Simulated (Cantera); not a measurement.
A perfectly stirred reactor is fed with 7.75 % C2H6, 19.4 % O2, 72.9 % N2, equivalence ratio 1.4, at 10.0 bar; it is adiabatic with a 650 K inlet, and is followed from long to short residence time, starting on the burning branch (τ in s: 0.34, 0.14, 0.056, 0.023, 0.0092, 0.0037, 0.0015, 0.00061, 0.00025, 0.0001, 4.1e-05, 1.6e-05).

Computed with Cantera and GRI-Mech 3.0 (53 species, 325 reactions).

Predict: blow-out, bracketed by the residence times tried; x(C2H6) at τ = 0.340 s; x(O2) at τ = 0.340 s; x(CH2O) at τ = 0.340 s; x(NO) at τ = 0.340 s; x(HO2) at τ = 0.340 s; x(C2H6) at τ = 1.50 ms; x(O2) at τ = 1.50 ms; x(CH2O) at τ = 1.50 ms; x(NO) at τ = 1.50 ms; x(HO2) at τ = 1.50 ms.


- blow-out, bracketed by the residence times tried = burning at 41.0 µs, out at 16.0 µs
- x(C2H6) at τ = 0.340 s = 2.15e-8
- x(O2) at τ = 0.340 s = 7.95e-6
- x(CH2O) at τ = 0.340 s = 1.11e-7
- x(NO) at τ = 0.340 s = 7.78e-5
- x(HO2) at τ = 0.340 s = 6.85e-9
- x(C2H6) at τ = 1.50 ms = 4.19e-6
- x(O2) at τ = 1.50 ms = 0.000458
- x(CH2O) at τ = 1.50 ms = 9.46e-6
- x(NO) at τ = 1.50 ms = 0.000281
- x(HO2) at τ = 1.50 ms = 2.90e-7
